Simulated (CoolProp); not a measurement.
The fluid at 293.15 K and 0.0134 MPa expands adiabatically to 0.00418 MPa with isentropic efficiency 0.7. The same conditions are run with several fluids, on thermodynamics alone (safety and materials aside).

Model: reference Helmholtz-energy equation of state of each fluid (acetone: Lemmon 2006; R236FA: Pan 2012; R1234yf: Lemmon 2022; CF4 (R14): Platzer 1990; R410A: Lemmon 2003), in CoolProp. The equations of Platzer and Polt are older, rougher fits. Blends and air are pseudo-pure fits.

Q: Rank acetone, R236FA, R1234yf, CF4 (R14), R410A by work (kJ/kg), highest first.

A: acetone (31.7), R410A (25.1), CF4 (R14) (20.8), R1234yf (16.6), R236FA (12.5)

```csv
fluid,final temperature (K),final density (kg/m³)
acetone,266.4,0.110
R236FA,277.3,0.276
R1234yf,273.8,0.210
CF4 (R14),261.7,0.169
R410A,260.5,0.140
```
